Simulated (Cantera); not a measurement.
A perfectly stirred reactor is fed with 3.38 % C₂H₄, 20.3 % O₂, 76.4 % N₂, equivalence ratio 0.50, at 10500 Torr; it is adiabatic with a 725 K inlet, and is followed from long to short residence time, starting on the burning branch (τ in s: 0.062, 0.024, 0.0092, 0.0035, 0.0014, 0.00052, 0.0002, 7.7e-05, 3e-05, 1.1e-05).

Cantera simulation using GRI-Mech 3.0 (53 species, 325 reactions); the numbers are that mechanism's predictions, not measurements. GRI-Mech 3.0 was tuned for natural gas; its chemistry of ethylene as a main component is partial and can be far from experiment. The pressure lies above the range GRI-Mech 3.0 was tuned for (to about 10 atm).

x: mole fraction; the columns are a selection and need not sum to one.

```json
[
 {"τ (s)": "0.062", "T (K)": "1945", "x C₂H₄": "1.23e-6", "x O₂": "0.101", "x NO": "0.000160", "x CH₂CO": "___", "x CH₂": "1.61e-9", "x O": "4.25e-5", "x C₂H₂": "7.46e-7"},
 {"τ (s)": "0.024", "T (K)": "1945", "x C₂H₄": "2.91e-6", "x O₂": "0.101", "x NO": "7.81e-5", "x CH₂CO": "___", "x CH₂": "4.08e-9", "x O": "5.01e-5", "x C₂H₂": "1.65e-6"},
 {"τ (s)": "0.0092", "T (K)": "1943", "x C₂H₄": "6.44e-6", "x O₂": "0.101", "x NO": "4.42e-5", "x CH₂CO": "___", "x CH₂": "1.03e-8", "x O": "6.74e-5", "x C₂H₂": "3.24e-6"},
 {"τ (s)": "0.0035", "T (K)": "1939", "x C₂H₄": "1.32e-5", "x O₂": "0.101", "x NO": "3.02e-5", "x CH₂CO": "___", "x CH₂": "2.56e-8", "x O": "0.000104", "x C₂H₂": "5.54e-6"},
 {"τ (s)": "0.0014", "T (K)": "1933", "x C₂H₄": "2.48e-5", "x O₂": "0.102", "x NO": "2.40e-5", "x CH₂CO": "___", "x CH₂": "6.00e-8", "x O": "0.000169", "x C₂H₂": "8.32e-6"},
 {"τ (s)": "0.00052", "T (K)": "1920", "x C₂H₄": "4.75e-5", "x O₂": "0.102", "x NO": "1.95e-5", "x CH₂CO": "___", "x CH₂": "1.49e-7", "x O": "0.000295", "x C₂H₂": "1.20e-5"},
 {"τ (s)": "0.00020", "T (K)": "1898", "x C₂H₄": "8.89e-5", "x O₂": "0.103", "x NO": "1.46e-5", "x CH₂CO": "___", "x CH₂": "3.54e-7", "x O": "0.000495", "x C₂H₂": "1.66e-5"},
 {"τ (s)": "7.7e-5", "T (K)": "1855", "x C₂H₄": "0.000177", "x O₂": "0.106", "x NO": "9.08e-6", "x CH₂CO": "___", "x CH₂": "8.36e-7", "x O": "0.000768", "x C₂H₂": "2.33e-5"},
 {"τ (s)": "3.0e-5", "T (K)": "1764", "x C₂H₄": "0.000451", "x O₂": "0.111", "x NO": "3.58e-6", "x CH₂CO": "___", "x CH₂": "1.90e-6", "x O": "0.000900", "x C₂H₂": "3.77e-5"},
 {"τ (s)": "1.1e-5", "T (K)": "725", "x C₂H₄": "0.0338", "x O₂": "0.203", "x NO": "<1e-12", "x CH₂CO": "<1e-12", "x CH₂": "<1e-12", "x O": "<1e-12", "x C₂H₂": "<1e-12"}
]
```

Problem. Some entries are withheld; supply them.

Solution. 
- 0.062, x CH₂CO: 6.04e-7
- 0.024, x CH₂CO: 1.48e-6
- 0.0092, x CH₂CO: 3.49e-6
- 0.0035, x CH₂CO: 7.85e-6
- 0.0014, x CH₂CO: 1.61e-5
- 0.00052, x CH₂CO: 3.40e-5
- 0.00020, x CH₂CO: 6.85e-5
- 7.7e-5, x CH₂CO: 0.000140
- 3.0e-5, x CH₂CO: 0.000336
